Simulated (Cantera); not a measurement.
Standard-state values (1 bar) from the NASA 1993 polynomials, evaluated with Cantera. Values are per mole of reaction as written; species without (g) are pure solids or liquids, kept so even where they would boil at 1 bar. VN, VO: taken at fixed stoichiometry.

2 O3(g) + 6 VN ⇌ 3 N2(g) + 6 VO, with ΔH° = -1571.3 kJ and ΔS° = 107.9 J/K at 300 K.

### Question
How far is the shortcut ΔG° ≈ ΔH°(300 K) − T·ΔS°(300 K) from the full temperature-dependent value at 1100, 1200, 1300, 1400, 1500, 1600 K?

### Answer
```
T (K)  shortcut (kJ)  full (kJ)  difference (kJ)  difference in log10 K
-----  -------------  ---------  ---------------  ---------------------
1100         -1689.9    -1710.6             20.7                  -0.98
1200         -1700.7    -1725.4             24.7                  -1.07
1300         -1711.5    -1740.5             29.0                  -1.17
1400         -1722.3    -1756.0             33.7                  -1.26
1500         -1733.1    -1771.7             38.6                  -1.34
1600         -1743.9    -1787.7             43.8                  -1.43
```
The shortcut ignores the heat-capacity change of the reaction.
